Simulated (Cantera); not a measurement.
A freely propagating, adiabatic, planar premixed flame of C2H6 : O2 : N2 = 1 : 3.18 : 15.9 (molar parts), unburnt at 698 K and 7500 Torr; mixture-averaged transport, grid criteria slope 0.08 and curve 0.16, no radiation.

Detailed kinetics in Cantera: GRI-Mech 3.0 (53 species, 325 reactions). Burning velocities carry a grid error of a few per cent, more on coarse grids.

Task: What does this change do: N2 15.9 to 20 parts?

Result: 
```
quantity                     before      after
------------------------  ---------  ---------
laminar burning velocity  67.8 cm/s  41.3 cm/s
thermal thickness         0.0571 mm  0.0828 mm
peak x(CH3)                 0.00122   0.000651
peak x(HCN)                 8.82e-6    6.70e-6
peak x(H2)                   0.0162     0.0123
```

Task: What does this change do: inlet temperature 698 to 525 K?

Result: 
```csv
quantity,before,after
laminar burning velocity,67.8 cm/s,33.5 cm/s
thermal thickness,0.0571 mm,0.0748 mm
peak x(CH3),0.00122,0.000826
peak x(HCN),8.82e-6,7.30e-6
peak x(H2),0.0162,0.0142
```
